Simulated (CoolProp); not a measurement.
CF3OCH3 (HFE-143m) at 293.15 K and 0.147 MPa is throttled through a valve to 0.00335 MPa with no heat exchange. Each further row changes one setting.

The numbers come from the reference Helmholtz-energy equation of state, Akasaka 2012 in CoolProp.

```csv
case,temperature change (K),final density (kg/m³)
as stated,-3.8,0.139
outlet pressure 0.00101 MPa,[?],[?]
outlet pressure 0.00436 MPa,-3.8,[?]
```

Q: Some entries are withheld; supply them.

A: 
- outlet pressure 0.00101 MPa, temperature change (K): -3.9
- outlet pressure 0.00101 MPa, final density (kg/m³): 0.0420
- outlet pressure 0.00436 MPa, final density (kg/m³): 0.181
